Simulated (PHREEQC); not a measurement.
Predominance of Cd at 25 °C: total Cd 0.0008 mol/kgw, in an inert sodium salt; pH is set by adding NaOH or an inert acid, and the ionic strength runs from 0.0051 to 0.44 mol/kgw over the map. No CO2 enters from the air. The second axis is log10 of total C(4) in mol/kgw; Cd is present as Cd, under 0.21 atm of O2. Only these solids could form: Cd(OH)2, Otavite.  Each point names the form that holds most of the Cd.

Equilibrium calculation in PHREEQC: ion-association model, wateq4f.dat.

```
log total C(4) | pH from 1 to 9 in steps of 0.67
    -1 | a a a a a a b b b b b b b
  -1.5 | a a a a a a b b b b b b b
    -2 | a a a a a a a b b b b b b
  -2.5 | a a a a a a a b b b b b b
    -3 | a a a a a a a a b b b b b
  -3.5 | a a a a a a a a a a a a c
    -4 | a a a a a a a a a a a a c
  -4.5 | a a a a a a a a a a a a c
    -5 | a a a a a a a a a a a a c
  -5.5 | a a a a a a a a a a a a c
    -6 | a a a a a a a a a a a a c
  -6.5 | a a a a a a a a a a a a c
    -7 | a a a a a a a a a a a a c
```

Key: a = Cd+2, b = Otavite (solid), c = Cd(OH)2 (solid).

Phases and species missing from the database can't appear, and slow reactions may keep a real system off this map.
